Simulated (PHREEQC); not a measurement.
Predominance of As at 25 °C: total As 2e-07 mol/kgw, in an inert sodium salt; pH is set by adding NaOH or an inert acid, and the ionic strength runs from 0.10 to 0.24 mol/kgw over the map. No CO2 enters from the air. The second axis is pe, inside the stability field of water, with full redox equilibrium. Solids allowed: Arsenolite, As_native. Others were left out.  Each point names the form that holds most of the As.

All values are PHREEQC results (ion-association model, wateq4f.dat), not measurements.

Problem. At pe = -7, how does the predominant form change with pH (grid from 8 to 13, step 1)?

Solution. As_native (solid) at pH 8; H3AsO3 (aq) at pH 9; H2AsO3- at pH 10 to 11; AsO4-3 at pH 12 to 13.

Problem. At pe = 14, how does the predominant form change with pH (grid from 1 to 6, step 1)?

Solution. H3AsO4 (aq) at pH 1 to 2; H2AsO4- at pH 3 to 6.

Phases and species missing from the database can't appear, and slow reactions may keep a real system off this map.
